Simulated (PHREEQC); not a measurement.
PHREEQC input (ion-association model, wateq4f.dat):

```
SOLUTION 1
  temp 25
  units mol/kgw
  pH 7 charge
  S(6) 0.21
  K 0.21
END
```

Output (species under 1e-08 mol/kgw left out):

```
Initial solution 1.

-----------------------------Solution composition------------------------------

	Elements           Molality       Moles

	K                 2.100e-01   2.100e-01
	S(6)              2.100e-01   2.100e-01

----------------------------Description of solution----------------------------

                                       pH  =   1.204      Charge balance
                                       pe  =   4.000
                        Activity of water  =   0.992
                 Ionic strength (mol/kgw)  =   3.330e-01
                       Mass of water (kg)  =   1.000e+00
                 Total alkalinity (eq/kg)  =  -2.100e-01
                       Temperature (°C)  =  25.00
                  Electrical balance (eq)  =   6.705e-12
 Percent error, 100*(Cat-|An|)/(Cat+|An|)  =   0.00
                               Iterations  =   8
                                  Total H  = 1.112224e+02
                                  Total O  = 5.634622e+01

----------------------------Distribution of species----------------------------

                                               Log       Log       Log    mole V
   Species          Molality    Activity  Molality  Activity     Gamma  cm³/mol

   H+              8.023e-02   6.245e-02    -1.096    -1.204    -0.109      0.00
   H2O             5.551e+01   9.918e-01     1.744    -0.004     0.000     18.07
K             2.100e-01
   K+              1.913e-01   1.287e-01    -0.718    -0.890    -0.172     (0)
   KSO4-           1.875e-02   1.341e-02    -1.727    -1.873    -0.145     (0)
S(6)          2.100e-01
   HSO4-           1.298e-01   9.002e-02    -0.887    -1.046    -0.159     (0)
   SO4-2           6.148e-02   1.483e-02    -1.211    -1.829    -0.618     (0)
   KSO4-           1.875e-02   1.341e-02    -1.727    -1.873    -0.145     (0)

------------------------------Saturation indices-------------------------------

  Phase               SI** log IAP   log K(298 K,   1 atm)

  H2(g)           -10.41    -13.56   -3.15  H2
  H2O(g)           -1.51     -0.00    1.51  H2O
  O2(g)           -62.38    -65.27   -2.89  O2

**For a gas, SI = log10(fugacity). Fugacity = pressure * phi / 1 atm.
  For ideal gases, phi = 1.
```

Precipitation was switched off in this run. Complexes and solids missing from the database can't appear. Rows of some solids may be left out of the saturation table. The pe isn't typed and stays at its default of 4, so the indices of metals, sulfur and redox gases mean little.
